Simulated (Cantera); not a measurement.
# Chemical vapour transport: Fe3O4 + H2O + O2

Feed: 1 mol Fe3O4, 1.5 mol H2O, a varied amount of O2, equilibrated at 7.50 Torr.

These are equilibrium values from Cantera (NASA tables, ideal gas, pure condensed phases), not measurements of a reactor. Candidate condensed phases: Fe, FeO, Fe(OH)2, Fe(OH)3, Fe2O3, Fe3O4, H2O; 12 gas species. Mutual solubility and eutectic melting of coexisting phases are not modelled. The numbers say what is thermodynamically allowed, not how fast it happens.

Task: Map the stable condensed phases over T = 800, 875, 950, 1025, 1100, 1175, 1250, 1325, 1400, 1475, 1550, 1625 K and n(O2) in mol = 0.25, 0.3, 0.36, 0.43, 0.52, 0.62, 0.74, 0.89, 1.1, 1.3, 1.5.

Result: 
```
T in K \ n(O2) in mol
         0.25  0.3 0.36 0.43 0.52 0.62 0.74 0.89  1.1  1.3  1.5
   1625     A    A    A    A    A    A    A    A    A    A    A
   1550     A    A    A    A    A    A    A    A    A    A    A
   1475     A    A    A    A    A    B    B    C    C    C    C
   1400     B    B    C    C    C    C    C    C    C    C    C
   1325     B    C    C    C    C    C    C    C    C    C    C
   1250     B    C    C    C    C    C    C    C    C    C    C
   1175     C    C    C    C    C    C    C    C    C    C    C
   1100     C    C    C    C    C    C    C    C    C    C    C
   1025     C    C    C    C    C    C    C    C    C    C    C
    950     C    C    C    C    C    C    C    C    C    C    C
    875     C    C    C    C    C    C    C    C    C    C    C
    800     C    C    C    C    C    C    C    C    C    C    C
```
A: Fe3O4; B: Fe2O3 + Fe3O4; C: Fe2O3.
